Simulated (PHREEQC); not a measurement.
PHREEQC input (ion-association model, wateq4f.dat):

```
SOLUTION 1
  temp 25
  units mmol/kgw
  pH 7 charge
  F 7.902
  N(-3) 2.446
  Si 1.2
END
```

Output (species under 1e-12 mol/kgw left out):

```
Initial solution 1.

-----------------------------Solution composition------------------------------

	Elements           Molality       Moles

	F                 7.902e-03   7.902e-03
	N(-3)             2.446e-03   2.446e-03
	Si                1.200e-03   1.200e-03

----------------------------Description of solution----------------------------

                                       pH  =   3.178      Charge balance
                                       pe  =   4.000
                        Activity of water  =   1.000
                 Ionic strength (mol/kgw)  =   3.999e-03
                       Mass of water (kg)  =   1.000e+00
                 Total alkalinity (eq/kg)  =  -5.456e-03
                       Temperature (°C)  =  25.00
                  Electrical balance (eq)  =   7.033e-14
 Percent error, 100*(Cat-|An|)/(Cat+|An|)  =   0.00
                               Iterations  =  13
                                  Total H  = 1.110257e+02
                                  Total O  = 5.550763e+01

----------------------------Distribution of species----------------------------

                                               Log       Log       Log    mole V
   Species          Molality    Activity  Molality  Activity     Gamma  cm³/mol

   H+              7.066e-04   6.637e-04    -3.151    -3.178    -0.027      0.00
   OH-             1.616e-11   1.508e-11   -10.791   -10.822    -0.030     (0)
   H2O             5.551e+01   9.999e-01     1.744    -0.000     0.000     18.07
F             7.902e-03
   F-              1.453e-03   1.356e-03    -2.838    -2.868    -0.030     (0)
   HF              1.348e-03   1.349e-03    -2.870    -2.870     0.000     (0)
   SiF6-2          8.460e-04   6.464e-04    -3.073    -3.189    -0.117     (0)
   HF2-            7.523e-06   7.020e-06    -5.124    -5.154    -0.030     (0)
   H2F2            4.741e-06   4.746e-06    -5.324    -5.324     0.000     (0)
N(-3)         2.446e-03
   NH4+            2.446e-03   2.284e-03    -2.612    -2.641    -0.030     (0)
   NH3             1.961e-09   1.961e-09    -8.707    -8.707     0.000     (0)
Si            1.200e-03
   SiF6-2          8.460e-04   6.464e-04    -3.073    -3.189    -0.117     (0)
   H4SiO4          3.540e-04   3.543e-04    -3.451    -3.451     0.000     (0)
   H3SiO4-         8.429e-11   7.871e-11   -10.074   -10.104    -0.030     (0)

------------------------------Saturation indices-------------------------------

  Phase               SI** log IAP   log K(298 K,   1 atm)

  Chalcedony        0.10     -3.45   -3.55  SiO2
  Cristobalite      0.14     -3.45   -3.59  SiO2
  H2(g)           -14.36    -17.51   -3.15  H2
  H2O(g)           -1.51     -0.00    1.51  H2O
  NH3(g)          -10.48     -8.71    1.77  NH3
  O2(g)           -54.48    -57.37   -2.89  O2
  Quartz            0.53     -3.45   -3.98  SiO2
  Silicagel        -0.43     -3.45   -3.02  SiO2
  SiO2(a)          -0.74     -3.45   -2.71  SiO2

**For a gas, SI = log10(fugacity). Fugacity = pressure * phi / 1 atm.
  For ideal gases, phi = 1.
```

Precipitation was switched off in this run. The solution is supersaturated, for example in Quartz (slow to form), Chalcedony (slow to form), so a real one may precipitate; this is no full list. SiF6-2 is the database's only silicon fluoride. Rows of some solids may be left out of the saturation table. The pe isn't typed and stays at its default of 4, so the indices of metals, sulfur and redox gases mean little.
